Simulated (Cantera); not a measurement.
Charge: 1 mol FeS, 1.2 mol O2, a varied amount of CO2, held at 9000 Torr.

These are equilibrium values from Cantera (NASA tables, ideal gas, pure condensed phases), not measurements of a reactor. Candidate condensed phases: C, Fe, Fe(CO)5, FeO, FeS, FeSO4, FeS2, Fe2O3, Fe2(SO4)3, Fe3O4, S; 25 gas species. Metal and sulfide melt together well below either melting point, which pure phases cannot show. Mutual solubility and eutectic melting of coexisting phases are not modelled. The tables' stoichiometric FeO is somewhat more stable than real wüstite, so its field is too wide. FeO, FeS: taken at fixed stoichiometry. Kinetics and transport are ignored.

Stable condensed phases, one row left out:

```
T in K \ n(CO2) in mol
         0.89  1.2  1.6  2.1  2.7  3.6  4.7  6.3
   1648     A    A    A    B    B    B    B    B
   1573     A    A    A    A    A    B    B    B
   1423     C    C    C    C    C    C    C    C
   1348     C    C    C    C    C    C    C    C
   1273     C    C    C    C    C    C    C    C
   1198     C    C    C    C    C    C    C    C
   1123     C    C    C    C    C    C    C    C
   1048     C    C    C    C    C    C    C    C
    973     C    C    C    C    C    C    C    C
    898     D    D    D    D    D    D    D    D
```

A: FeO + FeS; B: FeO; C: FeS + Fe3O4; D: FeS2 + Fe3O4.

### Question
Give the row for 1498 K.

### Answer
0.89: FeS + Fe3O4; 1.2: FeS + Fe3O4; 1.6: FeS + Fe3O4; 2.1: FeS + Fe3O4; 2.7: FeO + FeS; 3.6: FeO + FeS; 4.7: FeO; 6.3: FeO.
